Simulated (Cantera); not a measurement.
A freely propagating, adiabatic, planar premixed flame of C2H6 : O2 : N2 = 1 : 2.5 : 9.5 (molar parts), equivalence ratio 1.4, unburnt at 575 K and 0.582 atm; mixture-averaged transport, grid criteria slope 0.08 and curve 0.16, no radiation.

Computed with Cantera and GRI-Mech 3.0 (53 species, 325 reactions). Burning velocities carry a grid error of a few per cent, more on coarse grids.

What does this change do: 0.76 parts H2 added?


```csv
quantity,before,after
laminar burning velocity,104 cm/s,95.8 cm/s
thermal thickness,0.559 mm,0.640 mm
peak x(C2H),7.98e-6,5.95e-6
peak x(HO2),0.000349,0.000316
peak x(HCO),7.33e-5,5.33e-5
```
